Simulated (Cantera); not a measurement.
Input: 1 mol Si3N4, a varied amount of CO2, 41 mol H2, held at 443 Torr.

Cantera equilibrium calculation (NASA polynomials, part measured and part estimated; ideal gas, pure solids and liquids). Candidate condensed phases: C, C6H6, C7H8, C8H18, H2O, Si, SiC, SiO2, Si2N2O, Si3N4; 151 gas species. Mutual solubility and eutectic melting of coexisting phases are not modelled. The tables hold silica as quartz up to 1696 K and as liquid above; real silica turns to tridymite and cristobalite and melts near 1996 K. The numbers say what is thermodynamically allowed, not how fast it happens.

Stable condensed phases, one row left out:

```
T in K \ n(CO2) in mol
         0.19 0.26 0.37 0.51 0.72    1  1.4    2  2.7
   1850     A    A    B    B    C    C    C    D    E
   1825     A    A    A    A    C    C    C    E    E
   1800     A    A    A    F    C    C    C    E    E
   1775     A    A    F    F    C    C    C    E    E
   1750     A    F    F    F    C    C    C    E    E
   1700     F    F    F    F    C    C    C    E    E
   1675     F    F    F    F    C    C    C    E    E
   1650     F    F    F    F    C    C    C    E    E
   1625     F    F    F    F    C    C    C    E    E
   1600     F    F    F    F    C    C    G    E    E
   1575     F    F    F    F    C    G    G    E    E
   1550     F    F    F    F    H    G    G    E    E
```

A: Si + SiC + Si2N2O + Si3N4; B: Si + SiC + Si2N2O; C: SiC + Si2N2O; D: Si2N2O; E: SiO2 + Si2N2O; F: SiC + Si2N2O + Si3N4; G: C + Si2N2O; H: C + SiC + Si2N2O.

Question: Give the row for 1725 K.

Answer: 0.19: SiC + Si2N2O + Si3N4; 0.26: SiC + Si2N2O + Si3N4; 0.37: SiC + Si2N2O + Si3N4; 0.51: SiC + Si2N2O + Si3N4; 0.72: SiC + Si2N2O; 1: SiC + Si2N2O; 1.4: SiC + Si2N2O; 2: SiO2 + Si2N2O; 2.7: SiO2 + Si2N2O.
